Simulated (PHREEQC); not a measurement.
PHREEQC input (ion-association model, wateq4f.dat):

```
SOLUTION_MASTER_SPECIES
  Tma  Tma+  0  Tma  74.145  # tetramethylammonium, taken as a free cation
SOLUTION_SPECIES
  Tma+ = Tma+
    -log_k 0
    -gamma 4.0 0
SOLUTION 1
  temp 25
  units mol/kgw
  pH 7 charge
  S(6) 0.035
  Cu(2) 0.035
  F 0.000185
  Tma 0.000185
  C(4) 0.0006
  K 0.0006
END
```

Output (species under 1e-08 mol/kgw left out):

```
Initial solution 1.

-----------------------------Solution composition------------------------------

	Elements           Molality       Moles

	C(4)              6.000e-04   6.000e-04
	Cu(2)             3.500e-02   3.500e-02
	F                 1.850e-04   1.850e-04
	K                 6.000e-04   6.000e-04
	S(6)              3.500e-02   3.500e-02
	Tma               1.850e-04   1.850e-04

----------------------------Description of solution----------------------------

                                       pH  =   5.187      Charge balance
                                       pe  =   4.000
                        Activity of water  =   0.999
                 Ionic strength (mol/kgw)  =   8.323e-02
                       Mass of water (kg)  =   1.000e+00
                 Total alkalinity (eq/kg)  =   6.000e-04
                       Total CO2 (mol/kg)  =   6.000e-04
                       Temperature (°C)  =  25.00
                  Electrical balance (eq)  =   4.558e-13
 Percent error, 100*(Cat-|An|)/(Cat+|An|)  =   0.00
                               Iterations  =   9
                                  Total H  = 1.110130e+02
                                  Total O  = 5.564802e+01

----------------------------Distribution of species----------------------------

                                               Log       Log       Log    mole V
   Species          Molality    Activity  Molality  Activity     Gamma  cm³/mol

   H+              7.804e-06   6.500e-06    -5.108    -5.187    -0.079      0.00
   H2O             5.551e+01   9.990e-01     1.744    -0.000     0.000     18.07
C(4)          6.000e-04
   CO2             4.035e-04   4.113e-04    -3.394    -3.386     0.008     (0)
   CuHCO3+         1.522e-04   1.205e-04    -3.818    -3.919    -0.101     (0)
   HCO3-           3.518e-05   2.812e-05    -4.454    -4.551    -0.097     (0)
   CuCO3           9.139e-06   9.316e-06    -5.039    -5.031     0.008     (0)
Cu(2)         3.500e-02
   Cu+2            2.029e-02   8.551e-03    -1.693    -2.068    -0.375     (0)
   CuSO4           1.412e-02   1.440e-02    -1.850    -1.842     0.008     (0)
   Cu2(OH)2+2      1.924e-04   7.558e-05    -3.716    -4.122    -0.406     (0)
   CuHCO3+         1.522e-04   1.205e-04    -3.818    -3.919    -0.101     (0)
   CuF+            2.431e-05   1.924e-05    -4.614    -4.716    -0.101     (0)
   CuOH+           1.680e-05   1.314e-05    -4.775    -4.881    -0.107     (0)
   CuCO3           9.139e-06   9.316e-06    -5.039    -5.031     0.008     (0)
   Cu(OH)2         4.140e-06   4.221e-06    -5.383    -5.375     0.008     (0)
F             1.850e-04
   F-              1.595e-04   1.237e-04    -3.797    -3.908    -0.110     (0)
   CuF+            2.431e-05   1.924e-05    -4.614    -4.716    -0.101     (0)
   HF              1.183e-06   1.206e-06    -5.927    -5.919     0.008     (0)
K             6.000e-04
   K+              5.680e-04   4.417e-04    -3.246    -3.355    -0.109     (0)
   KSO4-           3.202e-05   2.559e-05    -4.495    -4.592    -0.097     (0)
S(6)          3.500e-02
   SO4-2           2.084e-02   8.246e-03    -1.681    -2.084    -0.403     (0)
   CuSO4           1.412e-02   1.440e-02    -1.850    -1.842     0.008     (0)
   KSO4-           3.202e-05   2.559e-05    -4.495    -4.592    -0.097     (0)
   HSO4-           6.608e-06   5.211e-06    -5.180    -5.283    -0.103     (0)
Tma           1.850e-04
   Tma+            1.850e-04   1.447e-04    -3.733    -3.840    -0.107     (0)

------------------------------Saturation indices-------------------------------

  Phase               SI** log IAP   log K(298 K,   1 atm)

  Antlerite         4.17     12.46    8.29  Cu3(OH)4SO4
  Azurite           1.69      5.44    3.75  Cu3(OH)2(CO3)2
  Brochantite       5.42     20.76   15.34  Cu4(OH)6SO4
  Chalcanthite     -1.51     -4.15   -2.64  CuSO4:5H2O
  CO2(g)           -1.92     -3.39   -1.47  CO2
  Cu(OH)2          -0.33      8.31    8.64  Cu(OH)2
  CuCO3            -2.13    -11.76   -9.63  CuCO3
  CuF2             -9.26     -9.88   -0.62  CuF2
  CuF2:2H2O        -5.33     -9.88   -4.55  CuF2:2H2O
  CuOCuSO4         -7.38      4.15   11.53  CuO:CuSO4
  CuSO4            -7.16     -4.15    3.01  CuSO4
  H2(g)           -18.37    -21.52   -3.15  H2
  H2O(g)           -1.51     -0.00    1.51  H2O
  Langite           3.97     20.76   16.79  Cu4(OH)6SO4:H2O
  Malachite         1.72      6.87    5.15  Cu2(OH)2CO3
  O2(g)           -46.44    -49.33   -2.89  O2
  Tenorite          0.69      8.31    7.62  CuO

**For a gas, SI = log10(fugacity). Fugacity = pressure * phi / 1 atm.
  For ideal gases, phi = 1.
```

This is a speciation only: nothing precipitates in the calculation. The solution is supersaturated, for example in Antlerite, Brochantite, so a real one may precipitate; this is no full list. (CH3)4N+ isn't in the database: it is added as a free cation with an ion size of 4 Å. Rows of some solids may be left out of the saturation table. The pe isn't typed and stays at its default of 4, so the indices of metals, sulfur and redox gases mean little.
